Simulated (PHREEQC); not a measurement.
PHREEQC input (ion-association model, phreeqc.dat):

```
SOLUTION 1
  temp 25
  units mol/kgw
  pH 7 charge
  Cl 0.18069
  Cu(2) 0.09
  B 0.0039
  F 0.0156
  Na 0.00069
END
```

Output (species under 1e-08 mol/kgw left out):

```
Initial solution 1.

-----------------------------Solution composition------------------------------

	Elements           Molality       Moles

	B                 3.900e-03   3.900e-03
	Cl                1.807e-01   1.807e-01
	Cu(2)             9.000e-02   9.000e-02
	F                 1.560e-02   1.560e-02
	Na                6.900e-04   6.900e-04

----------------------------Description of solution----------------------------

                                       pH  =   2.474      Charge balance
                                       pe  =   4.000
    Specific Conductance (µS/cm,  25°C)  = 16281
                        Density (g/cm³)  =   1.00832
                               Volume (L)  =   1.00419
                        Activity of water  =   0.995
                 Ionic strength (mol/kgw)  =   2.511e-01
                       Mass of water (kg)  =   1.000e+00
                 Total alkalinity (eq/kg)  =  -1.560e-02
                       Temperature (°C)  =  25.00
                  Electrical balance (eq)  =  -9.773e-12
 Percent error, 100*(Cat-|An|)/(Cat+|An|)  =  -0.00
                               Iterations  =   7
                                  Total H  = 1.110236e+02
                                  Total O  = 5.550986e+01

----------------------------Distribution of species----------------------------

                                               Log       Log       Log    mole V
   Species          Molality    Activity  Molality  Activity     Gamma  cm³/mol

   H+              4.260e-03   3.360e-03    -2.371    -2.474    -0.103      0.00
   H2O             5.551e+01   9.954e-01     1.744    -0.002     0.000     18.07
B             3.900e-03
   BF4-            2.478e-03   1.829e-03    -2.606    -2.738    -0.132     (0)
   H3BO3           1.057e-03   1.120e-03    -2.976    -2.951     0.025     39.23
   BF3OH-          2.622e-04   1.936e-04    -3.581    -3.713    -0.132     (0)
   BF2(OH)2-       1.031e-04   7.611e-05    -3.987    -4.119    -0.132     (0)
   BF(OH)3-        4.148e-07   3.062e-07    -6.382    -6.514    -0.132     (0)
Cl            1.807e-01
   Cl-             1.689e-01   1.180e-01    -0.772    -0.928    -0.156     18.51
   CuCl+           1.085e-02   7.610e-03    -1.965    -2.119    -0.154      1.23
   CuCl2           4.553e-04   4.824e-04    -3.342    -3.317     0.025     31.02
   CuCl3-          2.880e-07   2.020e-07    -6.541    -6.695    -0.154     (0)
Cu(2)         9.000e-02
   Cu+2            7.829e-02   2.395e-02    -1.106    -1.621    -0.514    -25.69
   CuCl+           1.085e-02   7.610e-03    -1.965    -2.119    -0.154      1.23
   CuCl2           4.553e-04   4.824e-04    -3.342    -3.317     0.025     31.02
   CuF+            4.057e-04   2.995e-04    -3.392    -3.524    -0.132     (0)
   CuCl3-          2.880e-07   2.020e-07    -6.541    -6.695    -0.154     (0)
   CuOH+           1.012e-07   7.096e-08    -6.995    -7.149    -0.154     (0)
F             1.560e-02
   HF              3.268e-03   3.462e-03    -2.486    -2.461     0.025     12.50
   BF4-            2.478e-03   1.829e-03    -2.606    -2.738    -0.132     (0)
   F-              9.980e-04   6.870e-04    -3.001    -3.163    -0.162     -0.87
   CuF+            4.057e-04   2.995e-04    -3.392    -3.524    -0.132     (0)
   BF3OH-          2.622e-04   1.936e-04    -3.581    -3.713    -0.132     (0)
   BF2(OH)2-       1.031e-04   7.611e-05    -3.987    -4.119    -0.132     (0)
   HF2-            1.236e-05   9.127e-06    -4.908    -5.040    -0.132     22.50
   BF(OH)3-        4.148e-07   3.062e-07    -6.382    -6.514    -0.132     (0)
   NaF             1.898e-07   2.011e-07    -6.722    -6.697     0.025      7.26
Na            6.900e-04
   Na+             6.898e-04   5.087e-04    -3.161    -3.294    -0.132     -0.87
   NaF             1.898e-07   2.011e-07    -6.722    -6.697     0.025      7.26

------------------------------Saturation indices-------------------------------

  Phase               SI** log IAP   log K(298 K,   1 atm)

  H2(g)           -13.00    -16.10   -3.10  H2
  H2O(g)           -1.50     -0.00    1.50  H2O
  Halite           -5.79     -4.22    1.57  NaCl
  O2(g)           -57.30    -60.19   -2.89  O2

**For a gas, SI = log10(fugacity). Fugacity = pressure * phi / 1 atm.
  For ideal gases, phi = 1.
```

Precipitation was switched off in this run. Real BF4- forms and hydrolyses slowly; the run takes it at equilibrium. Rows of some solids may be left out of the saturation table. The pe isn't typed and stays at its default of 4, so the indices of metals, sulfur and redox gases mean little. The printed conductance leaves out ions that have no diffusion coefficient in the database.
